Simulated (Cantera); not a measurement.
Source: NASA polynomial tables (part measured, part estimated), evaluated in Cantera. Values are per mole of reaction as written; species without (g) are pure solids or liquids, kept so even where they would boil at 1 bar. VN, VO: taken at fixed stoichiometry.

3 V2O3 + NO(g) ⇌ 5 VO2(g) + VN

```json
[
 {"T (K)": "1248", "ΔH° (kJ)": "2080.6", "ΔS° (J/K)": "706.4", "ΔG° (kJ)": "1199.0", "log10 K": "-50.18"},
 {"T (K)": "1348", "ΔH° (kJ)": "___", "ΔS° (J/K)": "___", "ΔG° (kJ)": "___", "log10 K": "___"},
 {"T (K)": "1448", "ΔH° (kJ)": "2052.7", "ΔS° (J/K)": "685.7", "ΔG° (kJ)": "1059.8", "log10 K": "-38.23"},
 {"T (K)": "1548", "ΔH° (kJ)": "___", "ΔS° (J/K)": "___", "ΔG° (kJ)": "___", "log10 K": "___"},
 {"T (K)": "1648", "ΔH° (kJ)": "___", "ΔS° (J/K)": "___", "ΔG° (kJ)": "___", "log10 K": "___"},
 {"T (K)": "1748", "ΔH° (kJ)": "2005.1", "ΔS° (J/K)": "655.9", "ΔG° (kJ)": "858.6", "log10 K": "-25.66"},
 {"T (K)": "1848", "ΔH° (kJ)": "1987.6", "ΔS° (J/K)": "646.2", "ΔG° (kJ)": "793.5", "log10 K": "-22.43"},
 {"T (K)": "1948", "ΔH° (kJ)": "___", "ΔS° (J/K)": "___", "ΔG° (kJ)": "___", "log10 K": "___"},
 {"T (K)": "2048", "ΔH° (kJ)": "1949.9", "ΔS° (J/K)": "626.8", "ΔG° (kJ)": "666.2", "log10 K": "-16.99"},
 {"T (K)": "2148", "ΔH° (kJ)": "1929.7", "ΔS° (J/K)": "617.2", "ΔG° (kJ)": "604.0", "log10 K": "-14.69"}
]
```

Task: Fill in the missing entries.

Result: 
- 1348, ΔH° (kJ): 2067.0
- 1348, ΔS° (J/K): 695.9
- 1348, ΔG° (kJ): 1128.9
- 1348, log10 K: -43.74
- 1548, ΔH° (kJ): 2037.7
- 1548, ΔS° (J/K): 675.7
- 1548, ΔG° (kJ): 991.8
- 1548, log10 K: -33.46
- 1648, ΔH° (kJ): 2021.8
- 1648, ΔS° (J/K): 665.7
- 1648, ΔG° (kJ): 924.7
- 1648, log10 K: -29.31
- 1948, ΔH° (kJ): 1969.2
- 1948, ΔS° (J/K): 636.5
- 1948, ΔG° (kJ): 729.4
- 1948, log10 K: -19.56
